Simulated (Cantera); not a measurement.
A perfectly stirred reactor is fed with 5.18 % C₂H₄, 13.0 % O₂, 81.9 % N₂, equivalence ratio 1.2, at 1000000 Pa; it is adiabatic with a 523 K inlet, and is followed from long to short residence time, starting on the burning branch (τ in s: 0.34, 0.094, 0.026, 0.0071, 0.002, 0.00054, 0.00015, 4.1e-05, 1.1e-05).

Cantera simulation using GRI-Mech 3.0 (53 species, 325 reactions); the numbers are that mechanism's predictions, not measurements. GRI-Mech 3.0 was tuned for natural gas; its chemistry of ethylene as a main component is partial and can be far from experiment.

**Question.** Predict: blow-out, bracketed by the residence times tried; x(C₂H₄) at τ = 0.340 s; x(O₂) at τ = 0.340 s; x(HO₂) at τ = 0.340 s; x(HCO) at τ = 0.340 s; x(C₂H₄) at τ = 2.00 ms; x(O₂) at τ = 2.00 ms; x(NO₂) at τ = 2.00 ms; x(HO₂) at τ = 2.00 ms; x(HCO) at τ = 2.00 ms.

**Answer.** blow-out, bracketed by the residence times tried: burning at 41.0 µs, out at 11.0 µs
x(C₂H₄) at τ = 0.340 s: 1.15e-6
x(O₂) at τ = 0.340 s: 2.53e-5
x(HO₂) at τ = 0.340 s: 9.24e-9
x(HCO) at τ = 0.340 s: 1.57e-8
x(C₂H₄) at τ = 2.00 ms: 3.02e-5
x(O₂) at τ = 2.00 ms: 0.000661
x(NO₂) at τ = 2.00 ms: 1.65e-8
x(HO₂) at τ = 2.00 ms: 9.72e-7
x(HCO) at τ = 2.00 ms: 2.64e-7
